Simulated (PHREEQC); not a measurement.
Part of a PHREEQC output (ion-association model, wateq4f.dat) (species under 1e-09 mol/kgw left out):

```
Initial solution 1.

-----------------------------Solution composition------------------------------

	Elements           Molality       Moles

	C(4)              9.200e-03   9.200e-03
	Cl                2.000e-02   2.000e-02
	Na                5.892e-01   5.892e-01
	S(6)              2.800e-01   2.800e-01

----------------------------Description of solution----------------------------

                                       pH  =   7.190      Charge balance
                                       pe  =   4.000
                        Activity of water  =   0.986
                 Ionic strength (mol/kgw)  =   6.744e-01
                       Mass of water (kg)  =   1.000e+00
                 Total alkalinity (eq/kg)  =   9.200e-03
                       Total CO2 (mol/kg)  =   9.200e-03
                       Temperature (°C)  =  80.00
                  Electrical balance (eq)  =   3.036e-14
 Percent error, 100*(Cat-|An|)/(Cat+|An|)  =   0.00
                               Iterations  =   8
                                  Total H  = 1.110205e+02
                                  Total O  = 5.665324e+01

----------------------------Distribution of species----------------------------

                                               Log       Log       Log    mole V
   Species          Molality    Activity  Molality  Activity     Gamma  cm³/mol

   OH-             6.454e-06   3.732e-06    -5.190    -5.428    -0.238     (0)
   H+              8.791e-08   6.457e-08    -7.056    -7.190    -0.134      0.00
   H2O             5.551e+01   9.864e-01     1.744    -0.006     0.000     18.54
C(4)          9.200e-03
   HCO3-           7.294e-03   4.735e-03    -2.137    -2.325    -0.188     (0)
   NaHCO3          7.542e-04   8.810e-04    -3.122    -3.055     0.067     (0)
   CO2             5.783e-04   6.754e-04    -3.238    -3.170     0.067     (0)
   NaCO3-          5.421e-04   3.519e-04    -3.266    -3.454    -0.188     (0)
   CO3-2           3.092e-05   5.492e-06    -4.510    -5.260    -0.751     (0)
Cl            2.000e-02
   Cl-             2.000e-02   1.184e-02    -1.699    -1.927    -0.228     (0)
Na            5.892e-01
   Na+             4.911e-01   3.308e-01    -0.309    -0.480    -0.172     (0)
   NaSO4-          9.676e-02   6.281e-02    -1.014    -1.202    -0.188     (0)
   NaHCO3          7.542e-04   8.810e-04    -3.122    -3.055     0.067     (0)
   NaCO3-          5.421e-04   3.519e-04    -3.266    -3.454    -0.188     (0)
S(6)          2.800e-01
   SO4-2           1.832e-01   2.822e-02    -0.737    -1.549    -0.812     (0)
   NaSO4-          9.676e-02   6.281e-02    -1.014    -1.202    -0.188     (0)
   HSO4-           1.173e-06   7.260e-07    -5.931    -6.139    -0.208     (0)

------------------------------Saturation indices-------------------------------

  Phase               SI** log IAP   log K(353 K,   1 atm)

  CO2(g)           -1.27     -3.17   -1.90  CO2
  H2(g)           -22.38    -25.73   -3.35  H2
  H2O(g)           -0.31     -0.01    0.31  H2O
  Halite           -4.09     -2.41    1.69  NaCl
  Mirabilite       -3.62     -2.57    1.05  Na2SO4:10H2O
  Nahcolite        -2.68     -2.81   -0.12  NaHCO3
  Natron           -6.77     -6.28    0.49  Na2CO3:10H2O
  O2(g)           -22.84    -25.94   -3.11  O2
  Thenardite       -2.27     -2.51   -0.24  Na2SO4
  Thermonatrite    -6.03     -6.23   -0.19  Na2CO3:H2O
  Trona            -6.19     -9.04   -2.85  NaHCO3:Na2CO3:2H2O

**For a gas, SI = log10(fugacity). Fugacity = pressure * phi / 1 atm.
  For ideal gases, phi = 1.
```

### Question
What share of the Na does its main species hold, and what mean charge does dissolved Na carry?

### Answer
Na+ holds 83 % of the Na; over all its species the charge per Na is 0.67.

No solid was allowed to form. Complexes and solids missing from the database can't appear. Away from 25 °C the constants follow the database's enthalpies or fits; those with neither stay at their 25 °C values. Rows of some solids may be left out of the saturation table. The pe isn't typed and stays at its default of 4, so the indices of metals, sulfur and redox gases mean little. Solids whose constants lack an enthalpy keep their 25 °C log K in the table.
